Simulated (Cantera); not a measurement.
## Thermodynamics of titanium nitride, carbide and oxide coatings, feed Ti(NMe2)4 + H2O + H2

Charge: 1 mol Ti(NMe2)4, a varied amount of H2O, 6.3 mol H2, held at 0.0133 bar.

Equilibrium computed with Cantera from the NASA thermochemical tables; the gas is ideal and each condensed phase is pure. Candidate condensed phases: C, C6H6, C7H8, C8H18, H2O, Ti, TiC, TiN, TiO, TiO2, Ti2O3, Ti3O5, Ti4O7; 139 gas species. The feed counts by its element totals alone. Mutual solubility and eutectic melting of coexisting phases are not modelled. TiN, TiC: taken at fixed stoichiometry. Condensed phases not in the tables: Magnéli phases beyond Ti4O7, solid solutions among these carbides, nitrides and lower oxides. Equilibrium is a limit: real reactors are often held back by kinetics, nucleation or transport.

Stable condensed phases:

```
T in °C \ n(H2O) in mol
         0.71 0.96  1.3  1.8  2.4  3.3  4.5  6.1  8.4   11   15   21   29
   1702     A    A    A    A    A    A    A    A    B    C    D    E    E
   1652     A    A    A    A    A    A    A    A    B    C    D    E    E
   1602     A    A    A    A    A    A    A    A    B    C    E    E    E
   1552     A    A    A    A    A    A    A    A    B    C    E    E    E
   1502     A    A    A    A    A    A    A    A    B    D    E    E    E
   1452     A    A    A    A    A    A    A    A    B    D    E    E    E
   1402     A    A    A    A    A    A    A    A    B    D    E    E    E
   1352     A    A    A    A    A    A    A    A    B    F    E    E    E
   1302     A    A    A    A    A    A    A    A    B    E    E    E    E
   1252     A    A    A    A    A    A    A    A    B    E    E    E    E
   1202     A    A    A    A    A    A    A    A    B    E    E    E    E
   1152     A    A    A    A    A    A    A    A    B    E    E    E    E
   1102     G    H    H    H    H    H    A    A    I    E    E    E    E
```

A: C + TiC; B: TiN + Ti2O3; C: Ti3O5; D: Ti4O7; E: TiO2; F: TiO2 + Ti4O7; G: C + TiN; H: C + TiC + TiN; I: TiN + Ti3O5.
